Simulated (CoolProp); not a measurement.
The fluid at 298.15 K and 0.147 MPa (gas) is heated at constant pressure to 422.6 K. The same conditions are run with several fluids, on thermodynamics alone (safety and materials aside).

Model: reference Helmholtz-energy equation of state of each fluid (R1234ze(Z): Akasaka 2019; n-perfluorobutane: Gao 2022; R142b: Lemmon 2006; fluoroethane (R161): Wu 2012; CHF3 (R23): Penoncello 2003), in CoolProp.

| fluid | heat (kJ/kg) | final density (kg/m³) |
|---|---|---|
| R1234ze(Z) | ___ | ___ |
| n-perfluorobutane | 115 | 10.1 |
| R142b | 118 | ___ |
| fluoroethane (R161) | 180 | 2.02 |
| CHF3 (R23) | 102 | ___ |

Fill in the missing entries.


- R1234ze(Z), heat (kJ/kg): 120
- R1234ze(Z), final density (kg/m³): 4.85
- R142b, final density (kg/m³): 4.25
- CHF3 (R23), final density (kg/m³): 2.94
